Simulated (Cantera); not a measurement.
Predominance diagram of Fe at 1550 K against the partial pressures of O2 and SO2 (log10, bar). Source: NASA polynomial tables (part measured, part estimated), evaluated in Cantera. Candidates: Fe(γ), FeO(s), FeS(l), Fe2O3(s), Fe3O4(s). Only these pure phases compete in this equilibrium. FeO, FeS: taken at fixed stoichiometry.

Q: Which phase is stable at these pairs, and which metal-bearing vapour leads over it? (-18.6, -10); (-14.4, -11); (-11.6, -6); (-3.2, -12); (-6, -3); (-8.8, -3); (-1.8, -4)

A: 
```json
[
 {"log p(O2)": "-18.6", "log p(SO2)": "-10", "phase": "FeS(l)", "chief vapour": "Fe", "log p (bar)": "-8.9"},
 {"log p(O2)": "-14.4", "log p(SO2)": "-11", "phase": "Fe(γ)", "chief vapour": "Fe", "log p (bar)": "-6.4"},
 {"log p(O2)": "-11.6", "log p(SO2)": "-6", "phase": "Fe(γ)", "chief vapour": "Fe", "log p (bar)": "-6.4"},
 {"log p(O2)": "-3.2", "log p(SO2)": "-12", "phase": "Fe3O4(s)", "chief vapour": "FeO", "log p (bar)": "-9.7"},
 {"log p(O2)": "-6", "log p(SO2)": "-3", "phase": "Fe3O4(s)", "chief vapour": "FeO", "log p (bar)": "-9.3"},
 {"log p(O2)": "-8.8", "log p(SO2)": "-3", "phase": "FeO(s)", "chief vapour": "Fe", "log p (bar)": "-7.8"},
 {"log p(O2)": "-1.8", "log p(SO2)": "-4", "phase": "Fe3O4(s)", "chief vapour": "FeO", "log p (bar)": "-10.0"}
]
```
